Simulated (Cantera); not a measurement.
A perfectly stirred reactor is fed with C₂H₆ : O₂ : N₂ = 0.0061 : 0.0096 : 1 (molar parts), equivalence ratio 2.2, at 6.50 bar; it is held at 1575 K, and followed from long to short residence time.

Detailed kinetics in Cantera: GRI-Mech 3.0 (53 species, 325 reactions).

```
quantity                  before     after
----------------------  --------  --------
x(C₂H₆) at τ = 2.60 s    1.67e-6  0.000160
x(O₂) at τ = 2.60 s      4.22e-5  0.000364
x(N₂O) at τ = 2.60 s    2.74e-10   1.44e-8
x(H) at τ = 2.60 s       1.72e-6   1.19e-7
x(NO) at τ = 2.60 s      4.45e-8  2.72e-11
x(C₂H₆) at τ = 44.0 ms   2.86e-5  0.000949
x(O₂) at τ = 44.0 ms    0.000524   0.00270
x(N₂O) at τ = 44.0 ms    6.05e-9   9.01e-9
x(H) at τ = 44.0 ms      6.22e-6   4.71e-7
x(NO) at τ = 44.0 ms     9.10e-8  2.82e-11
```

**Question.** Which change was made?
(A) pressure from 6.50 bar to 0.840 bar
(B) C2H6 0.0061 to 0.0014 parts
(C) temperature 1575 to 1075 K
(D) C2H6 0.0061 to 0.041 parts

**Answer.** C, temperature 1575 to 1075 K
